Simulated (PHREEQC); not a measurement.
Model water analysis in mg/kgw, 50 °C, pH 7.03: Na 3850; K 116; Ca 380; Mg 162; Cl 7020; S(6) as SO4 706; Alkalinity as HCO3 156; Li 0.19; Fe(2) 4.01.

Valence states are taken as typed.

The numbers come from PHREEQC with the ion-association model, phreeqc.dat.

### Question
Give the saturation index SI = log(IAP/K) of Siderite (FeCO3), Melanterite (FeSO4:7H2O), Sylvite (KCl), before anything precipitates. Which could form?

### Answer
Siderite +0.34; Melanterite -5.74; Sylvite -4.57. Supersaturated: Siderite. (pH 7.03.)

Constants without temperature data keep their 25 °C values here.

A positive SI says that a solid can form, not how fast.
